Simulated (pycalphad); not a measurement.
Source of the numbers: pycalphad with the COST 507 light-alloy database (1999); pressure 1 atm. The data set is of 1999 and partly superseded. Amounts are mole fractions of atoms.

Task: Give the equilibrium state of Al-1.428Si-0.1739C (wt.%) at 1150 K.

Result: LIQUID, fraction 0.991, with 1.4 Si, <0.01 C wt.%; AL4C3, fraction 0.009, with 0.06 Si, 25.0 C wt.%.

Task: Give the equilibrium state of Al-1.428Si-0.1739C (wt.%) at 700 K.

Result: FCC_A1, fraction 0.982, with 0.37 Si, <0.01 C wt.%; DIAMOND_A4, fraction 0.009, with >99.99 Si, <0.01 C wt.%; AL4SIC4, fraction 0.009, with 15.3 Si, 26.1 C wt.%.

Database names, with the compositions (at.%) that they take in these runs: AL4C3: Al 57 C 43; AL4SIC4: Al 44 C 44 Si 11. FCC_A1 is fcc; DIAMOND_A4 is diamond (Si).
